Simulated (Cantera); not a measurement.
Cantera run:

```python
import numpy as np
import cantera as ct

gas_names = [...]  # 113 gases of nasa_gas.yaml made of C, F, H, Si
cond_names = """
    C(gr) C6H6(L) C7H8(L) C8H18(L),n-octa Si(cr) Si(L) SiC(b)
""".split()


# ... load() reads the species with a 1 bar reference pressure and builds the phases ...
atoms = {
    'SiF4': {'Si': 1, 'F': 4},
    'C3H8': {'C': 3, 'H': 8},
    'H2': {'H': 2},
    'C2H4': {'C': 2, 'H': 4},
}
top_T = {'C(gr)': 4500, 'SiC(b)': 3050}  # K; cautious upper limits of use, not melting points


# ... equilibrate(T, P, feed) seeds the gas with the atoms and calls Mixture.equilibrate('TP', solver="vcs", rtol=1e-11, max_steps=5000) ...
results = []
P = 36000  # Pa
for T in [900, 1050, 1200, 1350, 1500, 1650, 1800, 1950, 2100, 2250, 2400]:
    for m in [100, 160, 250, 390, 620, 960, 1500]:
        feed = {'SiF4': 1, 'C3H8': 0.089, 'H2': m, 'C2H4': 0.052}  # mol
        mix = equilibrate(T, P, feed)
        results.append((T, P, feed, dict(zip(mix.species_names, mix.species_moles))))

for T, P, feed, n in results:
    print(f"{T:7g} {feed['H2']:10.4g}  " + (" + ".join(c for c in cond_names if n.get(c, 0) > 1e-12) or "gas only"))
```

It prints:

```
    900        100  gas only
    900        160  gas only
    900        250  gas only
    900        390  gas only
    900        620  gas only
    900        960  gas only
    900       1500  gas only
   1050        100  gas only
   1050        160  gas only
   1050        250  gas only
   1050        390  gas only
   1050        620  gas only
   1050        960  gas only
   1050       1500  gas only
   1200        100  gas only
   1200        160  gas only
   1200        250  gas only
   1200        390  gas only
   1200        620  gas only
   1200        960  gas only
   1200       1500  gas only
   1350        100  C(gr) + SiC(b)
   1350        160  C(gr) + SiC(b)
   1350        250  SiC(b)
   1350        390  SiC(b)
   1350        620  SiC(b)
   1350        960  SiC(b)
   1350       1500  SiC(b)
   1500        100  C(gr) + SiC(b)
   1500        160  C(gr) + SiC(b)
   1500        250  SiC(b)
   1500        390  SiC(b)
   1500        620  SiC(b)
   1500        960  SiC(b)
   1500       1500  SiC(b)
   1650        100  C(gr) + SiC(b)
   1650        160  C(gr) + SiC(b)
   1650        250  SiC(b)
   1650        390  SiC(b)
   1650        620  SiC(b)
   1650        960  SiC(b)
   1650       1500  SiC(b)
   1800        100  C(gr) + SiC(b)
   1800        160  SiC(b)
   1800        250  SiC(b)
   1800        390  SiC(b)
   1800        620  SiC(b)
   1800        960  SiC(b)
   1800       1500  SiC(b)
   1950        100  SiC(b)
   1950        160  SiC(b)
   1950        250  SiC(b)
   1950        390  SiC(b)
   1950        620  SiC(b)
   1950        960  SiC(b)
   1950       1500  SiC(b)
   2100        100  SiC(b)
   2100        160  SiC(b)
   2100        250  SiC(b)
   2100        390  SiC(b)
   2100        620  SiC(b)
   2100        960  SiC(b)
   2100       1500  SiC(b)
   2250        100  SiC(b)
   2250        160  SiC(b)
   2250        250  SiC(b)
   2250        390  SiC(b)
   2250        620  gas only
   2250        960  gas only
   2250       1500  gas only
   2400        100  gas only
   2400        160  gas only
   2400        250  gas only
   2400        390  gas only
   2400        620  gas only
   2400        960  gas only
   2400       1500  gas only
```

Cantera equilibrium calculation (NASA polynomials, part measured and part estimated; ideal gas, pure solids and liquids). The tables' values for SiF2, SiF3 are old estimates.
